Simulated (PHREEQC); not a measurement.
Predominance of S at 10 °C: total S 8e-07 mol/kgw, in an inert sodium salt; pH is set by adding NaOH or an inert acid, and the ionic strength runs from 0.010 to 0.13 mol/kgw over the map. No CO2 enters from the air. The second axis is pe, inside the stability field of water, with full redox equilibrium. Only these solids could form: Mirabilite, Sulfur. The polysulfide entries of wateq4f.dat were taken out for this run. Each point names the form that holds most of the S.

Equilibrium calculation in PHREEQC: ion-association model, wateq4f.dat.

Q: Which form predominates at each of these points? (1) pH 12, pe -1 (Eh -0.06 V); (2) pH 3, pe -1 (Eh -0.06 V); (3) pH 2, pe 0.5 (Eh 0.03 V); (4) pH 10, pe -8.5 (Eh -0.48 V); (5) pH 5, pe 12.5 (Eh 0.70 V).

A: (1) SO4-2; (2) H2S (aq); (3) H2S (aq); (4) HS-; (5) SO4-2.

Phases and species missing from the database can't appear, and slow reactions may keep a real system off this map. At this temperature some constants are extrapolated from 25 °C, and those without enthalpy data are left unchanged.
